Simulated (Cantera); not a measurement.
A freely propagating, adiabatic, planar premixed flame of C2H4 : O2 : N2 = 1 : 3.41 : 12.8 (molar parts), equivalence ratio 0.88, unburnt at 448 K and 4.93 atm; mixture-averaged transport, grid criteria slope 0.08 and curve 0.16, no radiation.

Computed with Cantera and GRI-Mech 3.0 (53 species, 325 reactions). GRI-Mech 3.0 was tuned for natural gas; its chemistry of ethylene as a main component is partial and can be far from experiment. Burning velocities carry a grid error of a few per cent, more on coarse grids.

x: mole fraction of selected species; z is measured from the peak of heat release.

| z (mm) | T (K) | u (m/s) | x C2H4 | x O2 | x H2O2 | x CO2 | x CO | x CH2CO |
|---|---|---|---|---|---|---|---|---|
| -0.193 | 448 | 0.981 | 0.0581 | 0.198 | 1.02e-7 | 1.55e-7 | 3.20e-6 | <1e-8 |
| -0.129 | 449 | 0.984 | 0.0580 | 0.198 | 1.55e-6 | 3.41e-6 | 4.86e-5 | (withheld) |
| -0.0964 | 453 | 0.993 | 0.0579 | 0.197 | 5.31e-6 | 1.38e-5 | 0.000168 | (withheld) |
| -0.0643 | 477 | 1.05 | 0.0574 | 0.195 | 3.26e-5 | 0.000123 | 0.00108 | (withheld) |
| -0.0321 | 756 | 1.68 | 0.0486 | 0.173 | 0.000265 | 0.00284 | 0.0135 | (withheld) |
| -0.0161 | 1186 | 2.67 | 0.0296 | 0.135 | 0.000301 | 0.0103 | 0.0360 | (withheld) |
| 0 | 1620 | 3.69 | 0.00821 | 0.0916 | 1.68e-5 | 0.0238 | 0.0600 | (withheld) |
| 0.0161 | 1853 | 4.24 | 0.000736 | 0.0642 | 1.40e-6 | 0.0399 | 0.0644 | (withheld) |
| 0.0321 | 1951 | 4.44 | 2.69e-5 | 0.0515 | 9.41e-7 | 0.0543 | 0.0551 | (withheld) |
| 0.0643 | 2057 | 4.64 | 2.40e-8 | 0.0417 | 7.05e-7 | 0.0730 | 0.0387 | (withheld) |
| 0.129 | 2174 | 4.86 | <1e-8 | 0.0352 | 4.88e-7 | 0.0876 | 0.0258 | <1e-8 |
| 0.257 | 2276 | 5.05 | <1e-8 | 0.0309 | 3.39e-7 | 0.0966 | 0.0178 | <1e-8 |
| 0.514 | 2346 | 5.19 | <1e-8 | 0.0278 | 2.61e-7 | 0.103 | 0.0118 | <1e-8 |

Q: Complete the blanks.

A: 
- -0.129, x CH2CO: 2.57e-7
- -0.0964, x CH2CO: 1.13e-6
- -0.0643, x CH2CO: 1.23e-5
- -0.0321, x CH2CO: 0.000415
- -0.0161, x CH2CO: 0.00183
- 0, x CH2CO: 0.00255
- 0.0161, x CH2CO: 0.000805
- 0.0321, x CH2CO: 0.000102
- 0.0643, x CH2CO: 8.42e-7
